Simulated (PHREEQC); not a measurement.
PHREEQC input (ion-association model, wateq4f.dat):

```
SOLUTION 1
  temp 63
  units mol/kgw
  pH 7 charge
  As(5) 0.003
  Na 0.182
END
```

Output:

```
Initial solution 1.

-----------------------------Solution composition------------------------------

	Elements           Molality       Moles

	As(5)             3.000e-03   3.000e-03
	Na                1.820e-01   1.820e-01

----------------------------Description of solution----------------------------

                                       pH  =  12.046      Charge balance
                                       pe  =   4.000
                        Activity of water  =   0.994
                 Ionic strength (mol/kgw)  =   1.908e-01
                       Mass of water (kg)  =   1.000e+00
                 Total alkalinity (eq/kg)  =   1.790e-01
                       Temperature (°C)  =  63.00
                  Electrical balance (eq)  =  -4.337e-13
 Percent error, 100*(Cat-|An|)/(Cat+|An|)  =  -0.00
                               Iterations  =  10
                                  Total H  = 1.111856e+02
                                  Total O  = 5.569132e+01

----------------------------Distribution of species----------------------------

                                               Log       Log       Log    mole V
   Species          Molality    Activity  Molality  Activity     Gamma  cm³/mol

   OH-             1.731e-01   1.201e-01    -0.762    -0.920    -0.159     (0)
   H+              1.141e-12   8.990e-13   -11.943   -12.046    -0.104      0.00
   H2O             5.551e+01   9.939e-01     1.744    -0.003     0.000     18.35
As(5)         3.000e-03
   AsO4-3          2.894e-03   1.742e-04    -2.539    -3.759    -1.220     (0)
   HAsO4-2         1.064e-04   3.051e-05    -3.973    -4.516    -0.542     (0)
   H2AsO4-         4.678e-10   3.423e-10    -9.330    -9.466    -0.136     (0)
   H3AsO4          8.110e-20   8.475e-20   -19.091   -19.072     0.019     (0)
H(0)          7.829e-36
   H2              3.915e-36   4.090e-36   -35.407   -35.388     0.019     (0)
Na            1.820e-01
   Na+             1.820e-01   1.327e-01    -0.740    -0.877    -0.137     (0)
O(0)          3.551e-11
   O2              1.775e-11   1.855e-11   -10.751   -10.732     0.019     (0)

------------------------------Saturation indices-------------------------------

  Phase               SI** log IAP   log K(336 K,   1 atm)

  As2O5(cr)       -45.74    -38.14    7.60  As2O5
  H2(g)           -32.09    -35.39   -3.30  H2
  H2O(g)           -0.64     -0.00    0.64  H2O
  O2(g)            -7.66    -10.73   -3.07  O2

**For a gas, SI = log10(fugacity). Fugacity = pressure * phi / 1 atm.
  For ideal gases, phi = 1.
```

No solid was allowed to form. Constants without temperature data keep their 25 °C values here. Rows of some solids may be left out of the saturation table. The pe isn't typed and stays at its default of 4, so the indices of metals, sulfur and redox gases mean little. Solids whose constants lack an enthalpy keep their 25 °C log K in the table.
